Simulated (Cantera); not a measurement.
Thermodynamics of silicon carbide growth, feed SiCl4 + C2H2 + H2

A closed system holds: 1 mol SiCl4, 0.74 mol C2H2, a varied amount of H2, at 0.0320 bar.

Cantera equilibrium calculation (NASA polynomials, part measured and part estimated; ideal gas, pure solids and liquids). Candidate condensed phases: C, C6H6, C7H8, C8H18, Si, SiC; 109 gas species. The tables' values for SiCl3 are old estimates. The numbers say what is thermodynamically allowed, not how fast it happens.

Stable condensed phases:

```
T in K \ n(H2) in mol
          170  220  280  350  450  570  720  910 1200 1500 1900
   1475     A    A    A    A    A    A    A    A    A    A    A
   1450     A    A    A    A    A    A    A    A    A    A    A
   1425     A    A    A    A    A    A    A    A    A    A    A
   1400     A    A    A    A    A    A    A    A    A    A    A
   1375     A    A    A    A    A    A    A    A    A    A    A
   1350     A    A    A    A    A    A    A    A    A    A    A
   1325     A    A    A    A    A    A    A    A    A    A    A
   1300     A    A    A    A    A    A    A    A    A    A    A
   1275     A    A    A    A    A    A    A    A    A    A    B
   1250     A    A    A    A    A    A    A    A    A    B    B
   1225     A    A    A    A    A    A    A    A    B    B    B
   1200     A    A    A    A    A    A    A    A    B    B    B
   1175     A    A    A    A    A    A    A    B    B    B    B
```

A: C + SiC; B: SiC.
